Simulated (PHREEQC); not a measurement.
Synthetic water in mg/kgw, 45 °C, pH 6.52:

```
constituent         mg/kgw
------------------  ------
Na                    6070
K                      860
Ca                     442
Mg                    2600
Cl                   17100
S(6) as SO4           2820
Alkalinity as HCO3    43.3
B                     0.82
Ba                    2.75
Sr                    75.2
```

Valence states are taken as typed.

Computed with PHREEQC (Pitzer model, pitzer.dat).

Precipitation was switched off in this run.

**Question.** What activity of water, specific conductance does the model give?

**Answer.** activity of water 0.985; specific conductance 63300 µS/cm.

**Question.** In which forms is C present?

**Answer.** HCO3- 76 %, CO2 23 % of the C.

Examples of supersaturated solids here: Barite, Celestite. Others may be too. At this temperature some constants are extrapolated from 25 °C, and those without enthalpy data are left unchanged.
